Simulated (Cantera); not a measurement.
Cantera with NASA thermochemical tables; ideal gases at 1 bar, condensed phases pure. Values are per mole of reaction as written; species without (g) are pure solids or liquids, kept so even where they would boil at 1 bar.

2 H(g) + BaO ⇌ Ba + H2O(g), with ΔH° = -129.8 kJ and ΔS° = -50.5 J/K at 300 K.

Question: How far is the shortcut ΔG° ≈ ΔH°(300 K) − T·ΔS°(300 K) from the full temperature-dependent value at 675, 750, 825, 900, 975 K?

Answer: 
```json
[
 {"T (K)": "675", "shortcut (kJ)": "-95.7", "full (kJ)": "-91.0", "difference (kJ)": "-4.7", "difference in log10 K": "0.36"},
 {"T (K)": "750", "shortcut (kJ)": "-91.9", "full (kJ)": "-85.5", "difference (kJ)": "-6.4", "difference in log10 K": "0.44"},
 {"T (K)": "825", "shortcut (kJ)": "-88.1", "full (kJ)": "-79.8", "difference (kJ)": "-8.3", "difference in log10 K": "0.52"},
 {"T (K)": "900", "shortcut (kJ)": "-84.3", "full (kJ)": "-74.0", "difference (kJ)": "-10.3", "difference in log10 K": "0.60"},
 {"T (K)": "975", "shortcut (kJ)": "-80.5", "full (kJ)": "-68.1", "difference (kJ)": "-12.4", "difference in log10 K": "0.67"}
]
```
The shortcut ignores the heat-capacity change of the reaction.
